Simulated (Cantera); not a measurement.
Feed: 1 mol Si2H6, a varied amount of CO2, equilibrated at 1.70 mbar.

These are equilibrium values from Cantera (NASA tables, ideal gas, pure condensed phases), not measurements of a reactor. Candidate condensed phases: C, C6H6, C7H8, C8H18, H2O, Si, SiC, SiO2; 123 gas species. The feed counts by its element totals alone. Mutual solubility and eutectic melting of coexisting phases are not modelled. The tables hold silica as quartz up to 1696 K and as liquid above; real silica turns to tridymite and cristobalite and melts near 1996 K. Kinetics and transport are ignored.

Q: What condenses at these points (T in °C, n(CO2) in mol): (1002, 2.1); (702, 4.3); (777, 6.2); (927, 6.2); (702, 8.8); (402, 3); (1077, 3)?

A: 
```tsv
T (°C)	n(CO2) in mol	condensed phases	Si condensed (%)
1002	2.1	C + SiC + SiO2	100.0
702	4.3	SiO2	100.0
777	6.2	SiO2	100.0
927	6.2	SiO2	100.0
702	8.8	SiO2	100.0
402	3	C + SiO2	100.0
1077	3	SiC + SiO2	99.7
```
